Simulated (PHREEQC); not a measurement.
Predominance of Ag at 25 °C: total Ag 0.0008 mol/kgw, C(4) 0.00012, in an inert sodium salt; pH is set by adding NaOH or an inert acid, and the ionic strength runs from 0.10 to 0.25 mol/kgw over the map. No CO2 enters from the air. The second axis is pe, inside the stability field of water, with full redox equilibrium; C(-4) is shut off. Only these solids could form: Ag2O, Ag2CO3, AgMetal.  Each point names the form that holds most of the Ag.

The numbers come from PHREEQC with the ion-association model, wateq4f.dat.

Problem. Which form predominates at each of these points? (1) pH 13, pe -8 (Eh -0.47 V); (2) pH 3, pe 15 (Eh 0.89 V); (3) pH 6, pe 3 (Eh 0.18 V); (4) pH 2, pe 14 (Eh 0.83 V).

Solution. (1) AgMetal (solid); (2) Ag+; (3) AgMetal (solid); (4) Ag+.

Phases and species missing from the database can't appear, and slow reactions may keep a real system off this map.
